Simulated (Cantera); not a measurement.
Cantera run:

```python
import numpy as np
import cantera as ct

gas_names = [...]  # 95 gases of nasa_gas.yaml made of C, F, H
cond_names = """
    C(gr) C6H6(L) C7H8(L) C8H18(L),n-octa
""".split()


# ... load() reads the species with a 1 bar reference pressure and builds the phases ...
atoms = {
    'CHF3': {'C': 1, 'H': 1, 'F': 3},
    'H2': {'H': 2},
}
top_T = {'C(gr)': 4500}  # K; cautious upper limits of use, not melting points


# ... equilibrate(T, P, feed) seeds the gas with the atoms and calls Mixture.equilibrate('TP', solver="vcs", rtol=1e-11, max_steps=5000) ...
results = []
feed = {'CHF3': 1, 'H2': 0.092}  # mol
P = 440  # Pa
for T in [2573, 2623, 2673, 2723, 2773, 2823, 2873, 2923]:
    mix = equilibrate(T, P, feed)
    results.append((T, P, feed, dict(zip(mix.species_names, mix.species_moles))))
    x = sorted(zip(gas.X, gas.species_names), reverse=True)
    print(f"T = {T:g} K  P = {P:g} Pa  gas = {mix.phase_moles(0):.4g} mol")
    print("   x: " + "  ".join(f"{s} {v:.3e}" for v, s in x if v > 1e-06))
    print("   condensed (mol): " + ("  ".join(f"{mix.phase(i).name} {mix.phase_moles(i):.4g}"
          for i in range(1, mix.n_phases) if mix.phase_moles(i) > 1e-12) or "none"))
```

It prints:

```
T = 2573 K  P = 440 Pa  gas = 2.8 mol
   x: F 4.850e-01  HF 4.223e-01  CF2 7.161e-02  CF 1.969e-02  H 5.868e-04  C3 3.402e-04  CF3 2.593e-04  CF4 1.206e-04  C 1.003e-04  C2 3.179e-05  C2F2 9.791e-06  C5 1.379e-06  H2 1.284e-06  C2HF 1.281e-06
   condensed (mol): C(gr) 0.7399
T = 2623 K  P = 440 Pa  gas = 2.845 mol
   x: F 5.034e-01  HF 4.151e-01  CF2 5.576e-02  CF 2.355e-02  H 9.427e-04  C3 6.980e-04  C 1.894e-04  CF3 1.513e-04  C2 6.584e-05  CF4 4.517e-05  C2F2 9.208e-06  C5 3.461e-06  H2 2.204e-06  C2HF 1.793e-06  C2H 1.537e-06
   condensed (mol): C(gr) 0.7668
T = 2673 K  P = 440 Pa  gas = 2.885 mol
   x: F 5.169e-01  HF 4.089e-01  CF2 4.298e-02  CF 2.770e-02  H 1.504e-03  C3 1.393e-03  C 3.493e-04  C2 1.326e-04  CF3 8.755e-05  CF4 1.690e-05  C2F2 8.514e-06  C5 8.386e-06  H2 3.788e-06  C2H 3.249e-06  C2HF 2.480e-06  C4 1.661e-06
   condensed (mol): C(gr) 0.7817
T = 2723 K  P = 440 Pa  gas = 2.921 mol
   x: F 5.260e-01  HF 4.029e-01  CF2 3.290e-02  CF 3.212e-02  C3 2.706e-03  H 2.379e-03  C 6.298e-04  C2 2.603e-04  CF3 5.042e-05  C5 1.965e-05  C2F2 7.764e-06  C2H 6.734e-06  H2 6.490e-06  CF4 6.342e-06  C4 3.844e-06  C2HF 3.391e-06
   condensed (mol): C(gr) 0.7824
T = 2773 K  P = 440 Pa  gas = 2.957 mol
   x: F 5.309e-01  HF 3.967e-01  CF 3.676e-02  CF2 2.505e-02  C3 5.131e-03  H 3.723e-03  C 1.111e-03  C2 4.983e-04  C5 4.463e-05  CF3 2.897e-05  C2H 1.367e-05  H2 1.103e-05  C4 8.624e-06  C2F2 6.999e-06  C2HF 4.576e-06  CF4 2.395e-06
   condensed (mol): C(gr) 0.7645
T = 2823 K  P = 440 Pa  gas = 2.998 mol
   x: F 5.320e-01  HF 3.891e-01  CF 4.157e-02  CF2 1.898e-02  C3 9.501e-03  H 5.753e-03  C 1.922e-03  C2 9.319e-04  C5 9.835e-05  C2H 2.715e-05  C4 1.879e-05  H2 1.852e-05  CF3 1.662e-05  C2F2 6.242e-06  C2HF 6.085e-06
   condensed (mol): C(gr) 0.7197
T = 2873 K  P = 440 Pa  gas = 3.052 mol
   x: F 5.289e-01  HF 3.791e-01  CF 4.642e-02  C3 1.721e-02  CF2 1.429e-02  H 8.759e-03  C 3.260e-03  C2 1.704e-03  C5 2.107e-04  C2H 5.264e-05  C4 3.984e-05  H2 3.056e-05  CF3 9.490e-06  C2HF 7.949e-06  C2F2 5.501e-06  C2H2,acetylene 1.293e-06
   condensed (mol): C(gr) 0.6327
T = 2923 K  P = 440 Pa  gas = 3.132 mol
   x: F 5.207e-01  HF 3.647e-01  CF 5.111e-02  C3 3.051e-02  H 1.310e-02  CF2 1.064e-02  C 5.430e-03  C2 3.052e-03  C5 4.395e-04  C2H 9.942e-05  C4 8.229e-05  H2 4.923e-05  C2HF 1.015e-05  CF3 5.361e-06  C2F2 4.771e-06  C2H2,acetylene 2.434e-06  CH 1.293e-06
   condensed (mol): C(gr) 0.4751
```

Method: chemical equilibrium by Gibbs-energy minimisation in Cantera with the NASA 1993 tables (ideal gas, pure condensed phases).
